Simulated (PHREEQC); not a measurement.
# Brine (model solution)

Solution (25 °C): 3.5 mol KOH, 0.0077 mol Na2B4O7 and 0.96 mol NaCl per kg of water. Closed to the air; pH follows from the charge balance.

Model: Pitzer model, pitzer.dat, run in PHREEQC.

Each row changes one thing in this solution. Precipitation was switched off in this run.

| case | pH | ionic strength (mol/kgw) | B(OH)3 (mol/kgw) | SI of NaBO2:4H2O (NaBO2:4H2O) | SI of Boric_acid,s (B(OH)3) |
|---|---|---|---|---|---|
| as made | 14.86 | 4.47 | 1.37e-7 | -2.52 | -7.27 |
| KOH left out | 8.85 | 0.976 | 0.0148 | -2.76 | -1.81 |
| Na2B4O7 from 0.0077 to 0.00154 mol/kgw | 14.86 | 4.46 | 2.72e-8 | -3.22 | -7.97 |
| NaCl left out | … | 3.52 | … | -4.23 | … |
| diluted 10-fold with water | 13.41 | … | 1.46e-7 | -4.25 | -6.85 |
| NaCl replaced by NaHCO3 at the same molality | 14.79 | 5.43 | 2.02e-7 | -2.62 | -7.17 |
| diluted 100-fold with water | 12.46 | 0.0447 | 1.53e-7 | -6.03 | -6.79 |

**Question.** Complete the blanks.

**Answer.** 
- NaCl left out, pH: 14.87
- NaCl left out, B(OH)3 (mol/kgw): 1.72e-7
- NaCl left out, SI of Boric_acid,s (B(OH)3): -7.16
- diluted 10-fold with water, ionic strength (mol/kgw): 0.448

In brines, pH and single-ion activities rest on the MacInnes convention.
